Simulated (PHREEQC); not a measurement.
1 kg of water holding 70 mmol/kgw MgSO4 and 37 mmol/kgw H3BO3 is evaporated at 25 °C; the solids stay in contact with the brine. CO2 from the air is kept out. Only these solids could form: Brucite, Epsomite, Hexahydrite, Kieserite, Boric_acid,s.

All values are PHREEQC results (Pitzer model, pitzer.dat), not measurements.

| water left (kg) | ionic strength | water activity | Epsomite (mol) | Boric_acid,s (mol) | Mg in solution (mol/kgw) |
|---|---|---|---|---|---|
| 1 | 0.280 | 0.998 | 0 | 0 | 0.0700 |
| 0.6755 | 0.414 | ? | 0 | 0 | 0.104 |
| 0.4563 | 0.614 | ? | 0 | 0 | 0.153 |
| 0.375 | 0.747 | 0.994 | 0 | 0 | 0.187 |
| 0.2533 | 1.11 | ? | 0 | 0 | 0.276 |
| 0.1711 | 1.64 | 0.988 | 0 | 0 | 0.409 |
| 0.1156 | 2.42 | ? | 0 | 0 | 0.605 |
| 0.09502 | 2.95 | ? | 0 | 0 | 0.737 |
| 0.06418 | 4.36 | ? | 0 | 0 | 1.09 |
| 0.04335 | 6.46 | ? | 0 | 0 | 1.61 |
| 0.0293 | 9.56 | ? | 0 | 0.0118 | 2.39 |
| 0.02407 | 11.6 | 0.895 | 0 | 0.0167 | 2.91 |
| 0.01227 | 12.5 | 0.882 | 0.0317 | 0.0267 | 3.12 |
| 0.00357 | 12.5 | 0.882 | 0.0589 | 0.0340 | 3.12 |

Fill in the missing entries.


- 0.6755, water activity: 0.997
- 0.4563, water activity: 0.995
- 0.2533, water activity: 0.992
- 0.1156, water activity: 0.983
- 0.09502, water activity: 0.979
- 0.06418, water activity: 0.969
- 0.04335, water activity: 0.951
- 0.0293, water activity: 0.922

Species that the database lacks are ignored.
